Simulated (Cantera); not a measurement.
Cantera with NASA thermochemical tables; ideal gases at 1 bar, condensed phases pure. Values are per mole of reaction as written; species without (g) are pure solids or liquids, kept so even where they would boil at 1 bar.

Q: Between 300 and 2325 K, where is each reaction favourable under standard conditions?
- H2O(g) + CaO ⇌ H2O2(g) + Ca(g)

A: 
- H2O(g) + CaO ⇌ H2O2(g) + Ca(g): ΔG° is 870 kJ at 300 K and 576 kJ at 2325 K; it stays positive (K < 1). ΔH° is 891 kJ and ΔS° 135 J/K at 2325 K.
